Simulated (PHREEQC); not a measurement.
Part of a PHREEQC output (ion-association model, phreeqc.dat) (species under 1e-09 mol/kgw left out):

```
Initial solution 1.

-----------------------------Solution composition------------------------------

	Elements           Molality       Moles

	C(4)              4.137e-02   4.137e-02  Equilibrium with CO2(g)
	Cl                2.800e-01   2.800e-01
	Cu(2)             1.400e-01   1.400e-01
	S(6)              1.600e-02   1.600e-02

----------------------------Description of solution----------------------------

                                       pH  =   1.650      Charge balance
                                       pe  =   4.000
    Specific Conductance (µS/cm,  15°C)  = 23386
                        Density (g/cm³)  =   1.01767
                               Volume (L)  =   1.00447
                        Activity of water  =   0.992
                 Ionic strength (mol/kgw)  =   4.033e-01
                       Mass of water (kg)  =   1.000e+00
                 Total alkalinity (eq/kg)  =  -3.200e-02
                       Total CO2 (mol/kg)  =   4.137e-02
                       Temperature (°C)  =  15.00
                  Electrical balance (eq)  =  -9.350e-15
 Percent error, 100*(Cat-|An|)/(Cat+|An|)  =  -0.00
                               Iterations  =  10
                                  Total H  = 1.110445e+02
                                  Total O  = 5.565297e+01

----------------------------Distribution of species----------------------------

                                               Log       Log       Log    mole V
   Species          Molality    Activity  Molality  Activity     Gamma  cm³/mol

   H+              2.890e-02   2.238e-02    -1.539    -1.650    -0.111      0.00
   H2O             5.551e+01   9.918e-01     1.744    -0.004     0.000     18.03
C(4)          4.137e-02
   CO2             4.130e-02   4.532e-02    -1.384    -1.344     0.040     33.93
   (CO2)2          2.422e-05   2.658e-05    -4.616    -4.576     0.040     67.86
   CuHCO3+         1.675e-05   1.230e-05    -4.776    -4.910    -0.134     (0)
   HCO3-           1.082e-06   7.658e-07    -5.966    -6.116    -0.150     25.35
Cl            2.800e-01
   Cl-             2.648e-01   1.771e-01    -0.577    -0.752    -0.175     18.20
   CuCl+           1.373e-02   9.198e-03    -1.862    -2.036    -0.174      4.38
   CuCl2           7.128e-04   7.821e-04    -3.147    -3.107     0.040     17.53
   CuCl3-          6.108e-07   4.091e-07    -6.214    -6.388    -0.174     (0)
   CuCl4-2         1.206e-09   2.857e-10    -8.919    -9.544    -0.625     (0)
Cu(2)         1.400e-01
   Cu+2            1.183e-01   3.203e-02    -0.927    -1.494    -0.568    -25.56
   CuCl+           1.373e-02   9.198e-03    -1.862    -2.036    -0.174      4.38
   CuSO4           7.199e-03   7.899e-03    -2.143    -2.102     0.040     11.64
   CuCl2           7.128e-04   7.821e-04    -3.147    -3.107     0.040     17.53
   CuHCO3+         1.675e-05   1.230e-05    -4.776    -4.910    -0.134     (0)
   CuCl3-          6.108e-07   4.091e-07    -6.214    -6.388    -0.174     (0)
   CuOH+           2.120e-08   1.420e-08    -7.674    -7.848    -0.174     (0)
   CuCl4-2         1.206e-09   2.857e-10    -8.919    -9.544    -0.625     (0)
S(6)          1.600e-02
   CuSO4           7.199e-03   7.899e-03    -2.143    -2.102     0.040     11.64
   SO4-2           5.682e-03   1.297e-03    -2.245    -2.887    -0.641     14.96
   HSO4-           3.119e-03   2.290e-03    -2.506    -2.640    -0.134     39.95

------------------------------Saturation indices-------------------------------

  Phase               SI** log IAP   log K(288 K,   1 atm)

  CO2(g)           -0.00     -1.34   -1.34  CO2	 Pressure   1.0 atm, phi 0.994
  H2(g)           -11.33    -14.41   -3.07  H2
  H2O(g)           -1.77     -0.00    1.77  H2O
  O2(g)           -64.10    -66.92   -2.81  O2

**For a gas, SI = log10(fugacity). Fugacity = pressure * phi / 1 atm.
  For ideal gases, phi = 1.
```

**Question.** What share of the S does its main species hold, and what mean charge does dissolved S carry?

**Answer.** CuSO4 holds 45 % of the S; over all its species the charge per S is -0.91.

No solid was allowed to form. Rows of some solids may be left out of the saturation table. The pe isn't typed and stays at its default of 4, so the indices of metals, sulfur and redox gases mean little. The printed conductance leaves out ions that have no diffusion coefficient in the database. Solids whose constants lack an enthalpy keep their 25 °C log K in the table.
